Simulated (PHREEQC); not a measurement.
PHREEQC input (ion-association model, phreeqc.dat):

```
SOLUTION 1
  temp 10
  units mol/kgw
  pH 7 charge
  Cl 0.1343
  N(-3) 0.13
  Na 5.3e-05
  Li 0.0043
  C(4) 1 CO2(g) 0
END
```

Output:

```
Initial solution 1.

-----------------------------Solution composition------------------------------

	Elements           Molality       Moles

	C(4)              5.205e-02   5.205e-02  Equilibrium with CO2(g)
	Cl                1.343e-01   1.343e-01
	Li                4.300e-03   4.300e-03
	N(-3)             1.300e-01   1.300e-01
	Na                5.300e-05   5.300e-05

----------------------------Description of solution----------------------------

                                       pH  =   3.925      Charge balance
                                       pe  =   4.000
    Specific Conductance (µS/cm,  10°C)  = 11239
                        Density (g/cm³)  =   1.00272
                               Volume (L)  =   1.00670
                        Activity of water  =   0.995
                 Ionic strength (mol/kgw)  =   1.345e-01
                       Mass of water (kg)  =   1.000e+00
                 Total alkalinity (eq/kg)  =   5.300e-05
                       Total CO2 (mol/kg)  =   5.205e-02
                       Temperature (°C)  =  10.00
                  Electrical balance (eq)  =  -1.461e-17
 Percent error, 100*(Cat-|An|)/(Cat+|An|)  =  -0.00
                               Iterations  =  12
                                  Total H  = 1.115328e+02
                                  Total O  = 5.561051e+01

----------------------------Distribution of species----------------------------

                                               Log       Log       Log    mole V
   Species          Molality    Activity  Molality  Activity     Gamma  cm³/mol

   H+              1.456e-04   1.189e-04    -3.837    -3.925    -0.088      0.00
   OH-             3.309e-11   2.460e-11   -10.480   -10.609    -0.129     -4.59
   H2O             5.551e+01   9.945e-01     1.744    -0.002     0.000     18.02
C(4)          5.205e-02
   CO2             5.179e-02   5.342e-02    -1.286    -1.272     0.013     33.66
   HCO3-           1.985e-04   1.537e-04    -3.702    -3.813    -0.111     23.80
   (CO2)2          2.959e-05   3.052e-05    -4.529    -4.515     0.013     67.32
   NaHCO3          3.756e-09   3.874e-09    -8.425    -8.412     0.013      1.80
   CO3-2           1.168e-10   4.203e-11    -9.933   -10.376    -0.444     -6.08
   NaCO3-          1.878e-14   1.446e-14   -13.726   -13.840    -0.114     -2.18
Cl            1.343e-01
   Cl-             1.343e-01   1.007e-01    -0.872    -0.997    -0.125     17.65
H(0)          2.272e-19
   H2              1.136e-19   1.172e-19   -18.945   -18.931     0.013     28.63
Li            4.300e-03
   Li+             4.300e-03   3.366e-03    -2.367    -2.473    -0.106     -0.65
N(-3)         1.300e-01
   NH4+            1.300e-01   9.406e-02    -0.886    -1.027    -0.141     17.53
   NH3             1.429e-07   1.474e-07    -6.845    -6.832     0.013     23.51
Na            5.300e-05
   Na+             5.300e-05   4.098e-05    -4.276    -4.387    -0.112     -1.99
   NaHCO3          3.756e-09   3.874e-09    -8.425    -8.412     0.013      1.80
   NaCO3-          1.878e-14   1.446e-14   -13.726   -13.840    -0.114     -2.18
   NaOH            9.774e-26   1.008e-25   -25.010   -24.996     0.013     (0)
O(0)          0.000e+00
   O2              0.000e+00   0.000e+00   -59.633   -59.620     0.013     28.95

------------------------------Saturation indices-------------------------------

  Phase               SI** log IAP   log K(283 K,   1 atm)

  CO2(g)           -0.00     -1.27   -1.27  CO2	 Pressure   1.0 atm, phi 0.994
  H2(g)           -15.88    -18.93   -3.05  H2
  H2O(g)           -1.91     -0.00    1.91  H2O
  Halite           -6.94     -5.38    1.56  NaCl
  NH3(g)           -8.96     -6.83    2.13  NH3
  O2(g)           -56.85    -59.62   -2.77  O2

**For a gas, SI = log10(fugacity). Fugacity = pressure * phi / 1 atm.
  For ideal gases, phi = 1.
```

This is a speciation only: nothing precipitates in the calculation. Complexes and solids missing from the database can't appear. Carbamate, which ammonia and carbonate form, is missing from the database. Constants without temperature data keep their 25 °C values here. Rows of some solids may be left out of the saturation table. The pe isn't typed and stays at its default of 4, so the indices of metals, sulfur and redox gases mean little. Solids whose constants lack an enthalpy keep their 25 °C log K in the table.
